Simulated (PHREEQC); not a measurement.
PHREEQC input (ion-association model, phreeqc.dat):

```
SOLUTION 1
  temp 60
  units mol/kgw
  pH 7 charge
  S(6) 0.006
  Zn 0.006
  Cl 0.26
  Mg 0.13
END
```

Output (species under 1e-10 mol/kgw left out):

```
Initial solution 1.

-----------------------------Solution composition------------------------------

	Elements           Molality       Moles

	Cl                2.600e-01   2.600e-01
	Mg                1.300e-01   1.300e-01
	S(6)              6.000e-03   6.000e-03
	Zn                6.000e-03   6.000e-03

----------------------------Description of solution----------------------------

                                       pH  =   5.431      Charge balance
                                       pe  =   4.000
    Specific Conductance (µS/cm,  60°C)  = 40692
                        Density (g/cm³)  =   0.99425
                               Volume (L)  =   1.01921
                        Activity of water  =   0.993
                 Ionic strength (mol/kgw)  =   3.901e-01
                       Mass of water (kg)  =   1.000e+00
                 Total alkalinity (eq/kg)  =  -2.495e-16
                       Temperature (°C)  =  60.00
                  Electrical balance (eq)  =  -1.750e-12
 Percent error, 100*(Cat-|An|)/(Cat+|An|)  =  -0.00
                               Iterations  =   7
                                  Total H  = 1.110124e+02
                                  Total O  = 5.553022e+01

----------------------------Distribution of species----------------------------

                                               Log       Log       Log    mole V
   Species          Molality    Activity  Molality  Activity     Gamma  cm³/mol

   H+              4.869e-06   3.708e-06    -5.313    -5.431    -0.118      0.00
   OH-             4.071e-08   2.586e-08    -7.390    -7.587    -0.197     -2.75
   H2O             5.551e+01   9.933e-01     1.744    -0.003     0.000     18.32
Cl            2.600e-01
   Cl-             2.570e-01   1.670e-01    -0.590    -0.777    -0.187     18.78
   ZnCl+           2.068e-03   1.349e-03    -2.684    -2.870    -0.186      7.27
   ZnCl2           2.445e-04   2.675e-04    -3.612    -3.573     0.039     56.45
   ZnCl3-          9.277e-05   6.048e-05    -4.033    -4.218    -0.186     16.47
   ZnCl4-2         3.015e-05   6.489e-06    -4.521    -5.188    -0.667    152.22
   ZnOHCl          1.021e-06   1.117e-06    -5.991    -5.952     0.039     (0)
Mg            1.300e-01
   Mg+2            1.254e-01   3.480e-02    -0.902    -1.458    -0.557    -21.68
   MgSO4           4.613e-03   5.046e-03    -2.336    -2.297     0.039      6.72
   MgOH+           7.991e-07   5.728e-07    -6.097    -6.242    -0.145     (0)
S(6)          6.000e-03
   MgSO4           4.613e-03   5.046e-03    -2.336    -2.297     0.039      6.72
   SO4-2           1.329e-03   2.760e-04    -2.876    -3.559    -0.683     19.12
   ZnSO4           5.675e-05   6.209e-05    -4.246    -4.207     0.039     17.98
   Zn(SO4)2-2      4.200e-07   1.095e-07    -6.377    -6.961    -0.584      9.30
   HSO4-           3.279e-07   2.343e-07    -6.484    -6.630    -0.146     42.10
Zn            6.000e-03
   Zn+2            3.503e-03   7.539e-04    -2.456    -3.123    -0.667    -25.84
   ZnCl+           2.068e-03   1.349e-03    -2.684    -2.870    -0.186      7.27
   ZnCl2           2.445e-04   2.675e-04    -3.612    -3.573     0.039     56.45
   ZnCl3-          9.277e-05   6.048e-05    -4.033    -4.218    -0.186     16.47
   ZnSO4           5.675e-05   6.209e-05    -4.246    -4.207     0.039     17.98
   ZnCl4-2         3.015e-05   6.489e-06    -4.521    -5.188    -0.667    152.22
   ZnOH+           3.335e-06   2.383e-06    -5.477    -5.623    -0.146     (0)
   ZnOHCl          1.021e-06   1.117e-06    -5.991    -5.952     0.039     (0)
   Zn(SO4)2-2      4.200e-07   1.095e-07    -6.377    -6.961    -0.584      9.30
   Zn(OH)2         6.227e-10   6.812e-10    -9.206    -9.167     0.039     (0)

------------------------------Saturation indices-------------------------------

  Phase               SI** log IAP   log K(333 K,   1 atm)

  H2(g)           -19.01    -22.15   -3.14  H2
  H2O(g)           -0.71     -0.00    0.71  H2O
  O2(g)           -34.92    -37.98   -3.06  O2
  Zn(OH)2(e)       -3.77      7.73   11.50  Zn(OH)2

**For a gas, SI = log10(fugacity). Fugacity = pressure * phi / 1 atm.
  For ideal gases, phi = 1.
```

This is a speciation only: nothing precipitates in the calculation. Constants without temperature data keep their 25 °C values here. Rows of some solids may be left out of the saturation table. The pe isn't typed and stays at its default of 4, so the indices of metals, sulfur and redox gases mean little. Solids whose constants lack an enthalpy keep their 25 °C log K in the table.
